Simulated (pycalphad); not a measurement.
Phase fractions of Al-1.072Zr-3.209Si (wt.%)

Computed with pycalphad from the COST 507 light-alloy database (1999), at 1 atm. The database dates from 1999; later assessments differ in places, in temperatures and in the compounds included. Not assessed as a whole: an extrapolation from subsystems, which can miss ternary compounds. Amounts are mole fractions of atoms.

```tsv
T (°C)	liquid	SIZR	fcc	diamond (Si)	SI2ZR
927	1.000	-	-	-	-
877	0.999	0.001	-	-	-
827	0.997	0.003	-	-	-
777	0.996	0.004	-	-	-
727	0.995	0.005	-	-	-
677	0.994	0.006	-	-	-
627	0.478	0.006	0.516	-	-
577	-	-	0.980	0.010	0.010
527	-	-	0.975	0.015	0.010
477	-	-	0.972	0.019	0.010
427	-	-	0.969	0.021	0.010
377	-	-	0.968	0.023	0.010
327	-	-	0.967	0.024	0.010
277	-	-	0.966	0.024	0.010
227	-	-	0.966	0.025	0.010
```

Database names, with the compositions (at.%) that they take in these runs: SIZR: Zr 50 Si 50; SI2ZR: Si 67 Zr 33.
